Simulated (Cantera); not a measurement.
# Adiabatic ignition

An adiabatic, constant-volume homogeneous reactor starts with C2H4 : O2 : N2 = 1 : 7.14 : 26.9 (molar parts), at 1575 K and 0.320 bar.

Model: GRI-Mech 3.0 (53 species, 325 reactions), integrated in Cantera. GRI-Mech 3.0 was tuned for natural gas; its chemistry of ethylene as a main component is partial and can be far from experiment.

```tsv
t (s)	T (K)	P (bar)	x C2H4	x O2	x O	x H2O	x NO	x CH3
2.00e-6	1575	0.320	0.0285	0.204	9.36e-10	1.17e-10	<1e-12	4.44e-10
8.05e-6	1575	0.320	0.0285	0.204	6.73e-9	6.66e-9	<1e-12	1.23e-8
3.24e-5	1575	0.320	0.0285	0.204	3.80e-7	9.90e-7	<1e-12	1.35e-6
0.000130	2187	0.461	<1e-12	0.120	0.0207	0.0419	9.35e-6	4.01e-11
0.000525	2361	0.493	<1e-12	0.113	0.0188	0.0425	0.000271	<1e-12
0.00211	2547	0.526	<1e-12	0.114	0.00980	0.0473	0.00228	<1e-12
0.00851	2552	0.526	<1e-12	0.111	0.00862	0.0480	0.00913	<1e-12
0.0343	2541	0.523	<1e-12	0.107	0.00804	0.0483	0.0166	<1e-12
0.138	2540	0.523	<1e-12	0.107	0.00799	0.0484	0.0172	<1e-12
0.555	2540	0.523	<1e-12	0.107	0.00799	0.0484	0.0172	<1e-12
2.24	2540	0.523	<1e-12	0.107	0.00799	0.0484	0.0172	<1e-12
9.00	2540	0.523	<1e-12	0.107	0.00799	0.0484	0.0172	<1e-12
```
x: mole fraction; the columns are a selection and need not sum to one.

```json
{
 "time_of_steepest_temperature_rise": "97.3 µs",
 "temperature at 9.00 s": "2540 K",
 "equilibrium_temperature": "2540 K",
 "x(C2H4) at 9.00 s": "<1e-12 (gas-phase equilibrium <1e-12)",
 "x(O2) at 9.00 s": "0.107 (gas-phase equilibrium 0.107)",
 "x(O) at 9.00 s": "0.00799 (gas-phase equilibrium 0.00799)"
}
```
